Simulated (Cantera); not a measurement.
Input (Python, Cantera):

```python
import numpy as np
import cantera as ct

gas = ct.Solution("gri30.yaml")
gas.TPX = 2300, 8000, {'CH4': 0.012, 'H2': 1, 'CO2': 0.0023, 'N2': 0.0031}
reactor = ct.IdealGasConstPressureReactor(gas, energy="off", clone=False)
net = ct.ReactorNet([reactor])
net.rtol, net.atol = 1e-08, 1e-18
show = ['CH4', 'H2', 'CO2', 'CH2O', 'C2H6']
times = np.geomspace(1e-06, 40, 12)

steps = ct.SolutionArray(gas, extra=["t"])
rows = []
print(f"{'t/s':>10s}{'T/K':>9s}{'P/Pa':>11s}" + "".join(f"{s:>11s}" for s in show))
for t in times:
    while net.time < t:
        t_next = net.step()
        steps.append(gas.state, t=t_next)
    rows.append([np.interp(t, steps.t, y) for y in (steps.T, steps.P, *steps(*show).X.T)])
    print(f"{t:10.3e}{rows[-1][0]:9.1f}{rows[-1][1]:11.4g}" + "".join(f"{x:11.3e}" for x in rows[-1][2:]))
rate = np.gradient(steps.T, steps.t)
print("integrator steps:", len(steps.t))
if steps.T.max() > steps.T[0] + 200:
    print(f"time of steepest temperature rise: {steps.t[rate.argmax()]:.4e} s")
gas.TPX = 2300, 8000, {'CH4': 0.012, 'H2': 1, 'CO2': 0.0023, 'N2': 0.0031}
gas.equilibrate("TP")
print(f"equilibrium (TP): T = {gas.T:.1f} K  " + "  ".join(f"{s} {gas[s].X[0]:.3e}" for s in show))
```

It prints:

```
       t/s      T/K       P/Pa        CH4         H2        CO2       CH2O       C2H6
 1.000e-06   2300.0       8000  1.178e-02  9.829e-01  2.261e-03  6.116e-14  1.594e-12
 4.910e-06   2300.0       8000  1.176e-02  9.828e-01  2.260e-03  6.763e-12  1.828e-10
 2.411e-05   2300.0       8000  1.167e-02  9.825e-01  2.257e-03  5.867e-10  5.317e-09
 1.184e-04   2300.0       8000  1.127e-02  9.806e-01  2.188e-03  1.922e-08  9.423e-08
 5.813e-04   2300.0       8000  9.207e-03  9.724e-01  1.097e-03  6.896e-08  5.729e-07
 2.854e-03   2300.0       8000  2.302e-03  9.646e-01  1.005e-06  3.947e-08  7.972e-08
 1.401e-02   2300.0       8000  2.668e-04  9.597e-01  8.439e-07  5.947e-09  1.386e-09
 6.881e-02   2300.0       8000  9.393e-05  9.553e-01  3.239e-07  8.586e-10  1.999e-10
 3.379e-01   2300.0       8000  1.715e-05  9.544e-01  5.434e-10  1.345e-10  7.672e-12
 1.659e+00   2300.0       8000  1.618e-05  9.544e-01  1.253e-11  1.343e-10  6.925e-12
 8.146e+00   2300.0       8000  1.615e-05  9.544e-01  1.251e-11  1.343e-10  6.898e-12
 4.000e+01   2300.0       8000  1.601e-05  9.544e-01  1.243e-11  1.343e-10  6.777e-12
integrator steps: 1426
equilibrium (TP): T = 2300.0 K  CH4 1.448e-05  H2 9.544e-01  CO2 1.218e-11  CH2O 1.343e-10  C2H6 5.526e-12
```

Model: GRI-Mech 3.0 (53 species, 325 reactions), integrated in Cantera. GRI-Mech 3.0 stops at C3 and has no aromatics, soot or wall deposition, so with more carbon than oxygen in the feed, carbon stays in small species such as C2H2 where larger ones or solid carbon would form.
